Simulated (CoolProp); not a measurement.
A single-stage vapour-compression cycle with the fluid: evaporating at 320.15 K (dew point), condensing at 341.15 K (bubble point), superheat 2 K, subcooling 0 K, compressor efficiency 0.85, no pressure losses. The same conditions are run with several fluids, on thermodynamics alone (safety and materials aside).

Values from CoolProp's reference Helmholtz-energy equation of state of each fluid (cyclohexane: Zhou 2014; R1234ze(Z): Akasaka 2019; CF3OCH3 (HFE-143m): Akasaka 2012; fluoroethane (R161): Wu 2012; c-C4F8 (RC318): Platzer 1990; n-hexane: Thol 2019). The equations of Platzer and Polt are older, rougher fits.

```tsv
fluid	cooling COP	pressure ratio	discharge temperature (K)	refrigerating effect (kJ/kg)	volumetric capacity (kJ/m³)
cyclohexane	12.2	2.10	…	339	351
R1234ze(Z)	11.6	1.78	344.1	165	2830
CF3OCH3 (HFE-143m)	10.5	1.64	344.9	125	6250
fluoroethane (R161)	10.6	1.59	351.3	247	…
c-C4F8 (RC318)	10.3	…	341.1	69.8	3700
n-hexane	11.9	2.04	341.1	304	488
```

### Question
Some entries are withheld; supply them.

### Answer

- cyclohexane, discharge temperature (K): 342.5
- fluoroethane (R161), volumetric capacity (kJ/m³): 9360
- c-C4F8 (RC318), pressure ratio: 1.71

The compression ends wet for: c-C4F8 (RC318); n-hexane.
